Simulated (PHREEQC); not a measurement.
A solution holds 0.00056 mol Na2HAsO4, 0.0011 mol HCl and 0.00033 mol CuSO4 per kg of water, at 25 °C. Closed to the air; pH follows from the charge balance.

All values are PHREEQC results (ion-association model, wateq4f.dat), not measurements.

Q: Give the saturation index SI = log(IAP/K) of Tenorite (CuO), Cu(OH)2 (Cu(OH)2), before anything precipitates. Which could form?

A: Tenorite -4.54; Cu(OH)2 -5.56. All of them are undersaturated. (pH 3.34.)

The database has no arsenate complexes of Cu.
